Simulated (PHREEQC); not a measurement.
PHREEQC input (ion-association model, phreeqc.dat):

```
SOLUTION 1
  temp 25
  units mol/kgw
  pH 7 charge
  F 0.116
  N(-3) 0.058
END
```

Output (species under 1e-08 mol/kgw left out):

```
Initial solution 1.

-----------------------------Solution composition------------------------------

	Elements           Molality       Moles

	F                 1.160e-01   1.160e-01
	N(-3)             5.800e-02   5.800e-02

----------------------------Description of solution----------------------------

                                       pH  =   3.090      Charge balance
                                       pe  =   4.000
    Specific Conductance (µS/cm,  25°C)  = 6363
                        Density (g/cm³)  =   0.99855
                               Volume (L)  =   1.00476
                        Activity of water  =   0.997
                 Ionic strength (mol/kgw)  =   5.896e-02
                       Mass of water (kg)  =   1.000e+00
                 Total alkalinity (eq/kg)  =  -5.800e-02
                       Temperature (°C)  =  25.00
                  Electrical balance (eq)  =  -1.908e-10
 Percent error, 100*(Cat-|An|)/(Cat+|An|)  =  -0.00
                               Iterations  =   7
                                  Total H  = 1.113024e+02
                                  Total O  = 5.550622e+01

----------------------------Distribution of species----------------------------

                                               Log       Log       Log    mole V
   Species          Molality    Activity  Molality  Activity     Gamma  cm³/mol

   H+              9.588e-04   8.122e-04    -3.018    -3.090    -0.072      0.00
   H2O             5.551e+01   9.972e-01     1.744    -0.001     0.000     18.07
F             1.160e-01
   F-              4.981e-02   3.986e-02    -1.303    -1.399    -0.097     -1.12
   HF              4.789e-02   4.855e-02    -1.320    -1.314     0.006     12.50
   HF2-            9.147e-03   7.425e-03    -2.039    -2.129    -0.091     22.26
N(-3)         5.800e-02
   NH4+            5.800e-02   4.573e-02    -1.237    -1.340    -0.103     18.13
   NH3             3.165e-08   3.209e-08    -7.500    -7.494     0.006     24.42

------------------------------Saturation indices-------------------------------

  Phase               SI** log IAP   log K(298 K,   1 atm)

  H2(g)           -14.23    -17.33   -3.10  H2
  H2O(g)           -1.50     -0.00    1.50  H2O
  NH3(g)           -9.29     -7.49    1.80  NH3
  O2(g)           -54.83    -57.72   -2.89  O2

**For a gas, SI = log10(fugacity). Fugacity = pressure * phi / 1 atm.
  For ideal gases, phi = 1.
```

This is a speciation only: nothing precipitates in the calculation. Rows of some solids may be left out of the saturation table. The pe isn't typed and stays at its default of 4, so the indices of metals, sulfur and redox gases mean little. The printed conductance leaves out ions that have no diffusion coefficient in the database.
